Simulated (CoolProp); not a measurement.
A simple Rankine cycle with isopentane: condensing at 297.15 K, boiler at 1.13 MPa, turbine inlet 435.1 K, turbine efficiency 0.7, pump efficiency 0.8, no recuperator. Each further row changes one setting.

Model: reference Helmholtz-energy equation of state, Lemmon 2006, in CoolProp. It is a short technical equation, of lower accuracy than the large ones.

| case | thermal efficiency (%) | net work (kJ/kg) | heat in (kJ/kg) | turbine exit temperature (K) | volume ratio over the turbine |
|---|---|---|---|---|---|
| as stated | (withheld) | 75.1 | 593 | 388.4 | 13.3 |
| turbine inlet 455.1 K | 12.4 | 80.0 | 643 | (withheld) | (withheld) |
| condensing temperature 289.15 K | 13.7 | 83.7 | 611 | (withheld) | 17.7 |
| boiler pressure 0.791 MPa | (withheld) | (withheld) | 603 | 396.8 | 8.96 |
| turbine efficiency 0.6 | (withheld) | 64.1 | 593 | 393.7 | 13.5 |

Problem. What belongs in the gaps?

Solution. 
- as stated, thermal efficiency (%): 12.7
- turbine inlet 455.1 K, turbine exit temperature (K): 409.4
- turbine inlet 455.1 K, volume ratio over the turbine: 13.0
- condensing temperature 289.15 K, turbine exit temperature (K): 384.0
- boiler pressure 0.791 MPa, thermal efficiency (%): 11.1
- boiler pressure 0.791 MPa, net work (kJ/kg): 67.1
- turbine efficiency 0.6, thermal efficiency (%): 10.8
